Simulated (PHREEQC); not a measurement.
PHREEQC input (ion-association model, phreeqc.dat):

```
SOLUTION 1
  temp 20
  units mol/kgw
  pH 7 charge
  F 0.0004426
  Na 3.3e-05
  Si 6.6e-06
  P 0.00038
END
```

Output (species under 1e-10 mol/kgw left out):

```
Initial solution 1.

-----------------------------Solution composition------------------------------

	Elements           Molality       Moles

	F                 4.426e-04   4.426e-04
	Na                3.300e-05   3.300e-05
	P                 3.800e-04   3.800e-04
	Si                6.600e-06   6.600e-06

----------------------------Description of solution----------------------------

                                       pH  =   3.253      Charge balance
                                       pe  =   4.000
    Specific Conductance (µS/cm,  20°C)  = 198
                        Density (g/cm³)  =   0.99824
                               Volume (L)  =   1.00182
                        Activity of water  =   1.000
                 Ionic strength (mol/kgw)  =   6.070e-04
                       Mass of water (kg)  =   1.000e+00
                 Total alkalinity (eq/kg)  =  -7.896e-04
                       Temperature (°C)  =  20.00
                  Electrical balance (eq)  =   7.891e-15
 Percent error, 100*(Cat-|An|)/(Cat+|An|)  =   0.00
                               Iterations  =   9
                                  Total H  = 1.110140e+02
                                  Total O  = 5.550776e+01

----------------------------Distribution of species----------------------------

                                               Log       Log       Log    mole V
   Species          Molality    Activity  Molality  Activity     Gamma  cm³/mol

   H+              5.740e-04   5.588e-04    -3.241    -3.253    -0.012      0.00
   H2O             5.551e+01   1.000e+00     1.744    -0.000     0.000     18.05
F             4.426e-04
   F-              2.534e-04   2.464e-04    -3.596    -3.608    -0.012     -1.39
   HF              1.889e-04   1.889e-04    -3.724    -3.724     0.000     12.26
   HF2-            1.761e-07   1.713e-07    -6.754    -6.766    -0.012     21.80
   NaF             4.550e-09   4.551e-09    -8.342    -8.342     0.000      7.06
   SiF6-2          3.888e-10   3.482e-10    -9.410    -9.458    -0.048     42.20
Na            3.300e-05
   Na+             3.300e-05   3.210e-05    -4.482    -4.494    -0.012     -1.77
   NaF             4.550e-09   4.551e-09    -8.342    -8.342     0.000      7.06
P             3.800e-04
   H2PO4-          3.533e-04   3.438e-04    -3.452    -3.464    -0.012     33.31
   H3PO4           2.662e-05   2.662e-05    -4.575    -4.575     0.000     47.12
   HPO4-2          4.145e-08   3.712e-08    -7.382    -7.430    -0.048      6.83
Si            6.600e-06
   H4SiO4          6.600e-06   6.601e-06    -5.180    -5.180     0.000     52.53
   SiF6-2          3.888e-10   3.482e-10    -9.410    -9.458    -0.048     42.20

------------------------------Saturation indices-------------------------------

  Phase               SI** log IAP   log K(293 K,   1 atm)

  Chalcedony       -1.57     -5.18   -3.61  SiO2
  H2(g)           -14.55    -17.63   -3.09  H2
  H2O(g)           -1.63     -0.00    1.63  H2O
  O2(g)           -55.90    -58.75   -2.85  O2
  Quartz           -1.13     -5.18   -4.06  SiO2
  SiO2(a)          -2.43     -5.18   -2.75  SiO2

**For a gas, SI = log10(fugacity). Fugacity = pressure * phi / 1 atm.
  For ideal gases, phi = 1.
```

Precipitation was switched off in this run. Species that the database lacks are ignored. SiF6-2 is the database's only silicon fluoride. Rows of some solids may be left out of the saturation table. The pe isn't typed and stays at its default of 4, so the indices of metals, sulfur and redox gases mean little.
